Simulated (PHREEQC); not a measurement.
PHREEQC input (ion-association model, phreeqc.dat):

```
SOLUTION 1
  temp 20
  units mol/kgw
  pH 7 charge
  F 0.239
  N(-3) 0.18
END
```

Output:

```
Initial solution 1.

-----------------------------Solution composition------------------------------

	Elements           Molality       Moles

	F                 2.390e-01   2.390e-01
	N(-3)             1.800e-01   1.800e-01

----------------------------Description of solution----------------------------

                                       pH  =   3.606      Charge balance
                                       pe  =   4.000
    Specific Conductance (µS/cm,  20°C)  = 15725
                        Density (g/cm³)  =   1.00201
                               Volume (L)  =   1.00582
                        Activity of water  =   0.993
                 Ionic strength (mol/kgw)  =   1.803e-01
                       Mass of water (kg)  =   1.000e+00
                 Total alkalinity (eq/kg)  =  -5.900e-02
                       Temperature (°C)  =  20.00
                  Electrical balance (eq)  =  -1.135e-12
 Percent error, 100*(Cat-|An|)/(Cat+|An|)  =  -0.00
                               Iterations  =   8
                                  Total H  = 1.117914e+02
                                  Total O  = 5.550622e+01

----------------------------Distribution of species----------------------------

                                               Log       Log       Log    mole V
   Species          Molality    Activity  Molality  Activity     Gamma  cm³/mol

   H+              3.088e-04   2.479e-04    -3.510    -3.606    -0.095      0.00
   OH-             3.825e-11   2.743e-11   -10.417   -10.562    -0.144     -3.78
   H2O             5.551e+01   9.932e-01     1.744    -0.003     0.000     18.05
F             2.390e-01
   F-              1.588e-01   1.138e-01    -0.799    -0.944    -0.144     -1.03
   HF              3.714e-02   3.872e-02    -1.430    -1.412     0.018     12.26
   HF2-            2.155e-02   1.622e-02    -1.667    -1.790    -0.123     22.16
H(0)          8.780e-19
   H2              4.390e-19   4.576e-19   -18.358   -18.339     0.018     28.61
N(-3)         1.800e-01
   NH4+            1.800e-01   1.247e-01    -0.745    -0.904    -0.159     18.06
   NH3             1.920e-07   2.002e-07    -6.717    -6.699     0.018     24.19
O(0)          0.000e+00
   O2              0.000e+00   0.000e+00   -57.366   -57.348     0.018     29.98

------------------------------Saturation indices-------------------------------

  Phase               SI** log IAP   log K(293 K,   1 atm)

  H2(g)           -15.25    -18.34   -3.09  H2
  H2O(g)           -1.64     -0.00    1.63  H2O
  NH3(g)           -8.60     -6.70    1.90  NH3
  O2(g)           -54.49    -57.35   -2.85  O2

**For a gas, SI = log10(fugacity). Fugacity = pressure * phi / 1 atm.
  For ideal gases, phi = 1.
```

Precipitation was switched off in this run. Rows of some solids may be left out of the saturation table. The pe isn't typed and stays at its default of 4, so the indices of metals, sulfur and redox gases mean little. The printed conductance leaves out ions that have no diffusion coefficient in the database.
